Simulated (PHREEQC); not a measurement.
Solution (20 °C): 0.24 mol/kgw ZnCl2 and 0.041 mol/kgw MgCl2. Closed to the air; pH follows from the charge balance.

Computed with PHREEQC (ion-association model, wateq4f.dat).

Each row changes one thing in this solution. No solid was allowed to form.

```json
[
 {"case": "as made", "pH": "4.77", "ionic strength (mol/kgw)": "0.719", "Cl- (mol/kgw)": "0.484", "SI of Brucite (Mg(OH)2)": "-9.58"},
 {"case": "temperature from 20 to 25 °C", "pH": "4.77", "ionic strength (mol/kgw)": "0.699", "Cl- (mol/kgw)": "…", "SI of Brucite (Mg(OH)2)": "-9.23"},
 {"case": "ZnCl2 replaced by AlCl3 at the same molality", "pH": "3.17", "ionic strength (mol/kgw)": "1.56", "Cl- (mol/kgw)": "0.802", "SI of Brucite (Mg(OH)2)": "-12.71"},
 {"case": "ZnCl2 from 0.24 to 0.216 mol/kgw", "pH": "4.79", "ionic strength (mol/kgw)": "0.666", "Cl- (mol/kgw)": "0.449", "SI of Brucite (Mg(OH)2)": "-9.53"},
 {"case": "diluted 2-fold with water", "pH": "4.94", "ionic strength (mol/kgw)": "0.384", "Cl- (mol/kgw)": "0.260", "SI of Brucite (Mg(OH)2)": "-9.52"},
 {"case": "temperature from 20 to 30 °C", "pH": "4.77", "ionic strength (mol/kgw)": "0.679", "Cl- (mol/kgw)": "0.459", "SI of Brucite (Mg(OH)2)": "…"},
 {"case": "0.066 mol/kgw HBr added", "pH": "1.30", "ionic strength (mol/kgw)": "…", "Cl- (mol/kgw)": "0.485", "SI of Brucite (Mg(OH)2)": "-16.50"},
 {"case": "diluted 5-fold with water", "pH": "5.18", "ionic strength (mol/kgw)": "0.161", "Cl- (mol/kgw)": "0.108", "SI of Brucite (Mg(OH)2)": "-9.35"},
 {"case": "MgCl2 from 0.041 to 0.0369 mol/kgw", "pH": "4.77", "ionic strength (mol/kgw)": "0.708", "Cl- (mol/kgw)": "…", "SI of Brucite (Mg(OH)2)": "…"}
]
```

Task: What belongs in the gaps?

Result: 
- temperature from 20 to 25 °C, Cl- (mol/kgw): 0.471
- temperature from 20 to 30 °C, SI of Brucite (Mg(OH)2): -8.91
- 0.066 mol/kgw HBr added, ionic strength (mol/kgw): 0.786
- MgCl2 from 0.041 to 0.0369 mol/kgw, Cl- (mol/kgw): 0.477
- MgCl2 from 0.041 to 0.0369 mol/kgw, SI of Brucite (Mg(OH)2): -9.62

The ionic strength passes 0.7 mol/kgw, the rough limit of the ion-association models, in as made; ZnCl2 replaced by AlCl3 at the same molality; 0.066 mol/kgw HBr added; MgCl2 from 0.041 to 0.0369 mol/kgw.
